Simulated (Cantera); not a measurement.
## Equilibrium for nitride etching: Si3N4 + H2O

Input: 1 mol Si3N4, a varied amount of H2O, at 1330 Pa.

Method: chemical equilibrium by Gibbs-energy minimisation in Cantera with the NASA 1993 tables (ideal gas, pure condensed phases). Candidate condensed phases: H2O, Si, SiO2, Si2N2O, Si3N4; 35 gas species. Mutual solubility and eutectic melting of coexisting phases are not modelled. The tables hold silica as quartz up to 1696 K and as liquid above; real silica turns to tridymite and cristobalite and melts near 1996 K. Kinetics and transport are ignored.

Task: Map the stable condensed phases over T = 1148, 1223, 1298, 1373, 1448, 1523, 1598, 1673, 1748, 1823, 1898, 1973, 2048, 2123 K and n(H2O) in mol = 0.26, 0.36, 0.49, 0.69, 0.95, 1.3, 1.8, 2.6, 3.6, 5, 6.9.

Result: 
```
T in K \ n(H2O) in mol
         0.26 0.36 0.49 0.69 0.95  1.3  1.8  2.6  3.6    5  6.9
   2123     A    A    A    A    A    A    A    A    B    B    B
   2048     A    A    A    A    A    A    A    A    B    B    B
   1973     A    A    A    A    A    A    A    A    B    B    B
   1898     A    A    A    A    A    A    A    A    B    B    B
   1823     C    C    C    C    C    C    D    D    B    B    B
   1748     E    E    E    E    E    E    D    F    B    B    B
   1673     G    G    G    G    G    G    F    F    F    F    B
   1598     G    G    G    G    G    G    F    F    F    F    B
   1523     G    G    G    G    G    G    F    F    F    F    B
   1448     G    G    G    G    G    G    F    F    F    F    B
   1373     G    G    G    G    G    G    F    F    F    F    B
   1298     G    G    G    G    G    G    F    F    F    F    B
   1223     G    G    G    G    G    G    F    F    F    F    B
   1148     G    G    G    G    G    G    F    F    F    F    B
```
A: Si; B: SiO2; C: Si + Si2N2O; D: Si2N2O; E: Si + Si2N2O + Si3N4; F: SiO2 + Si2N2O; G: Si2N2O + Si3N4.
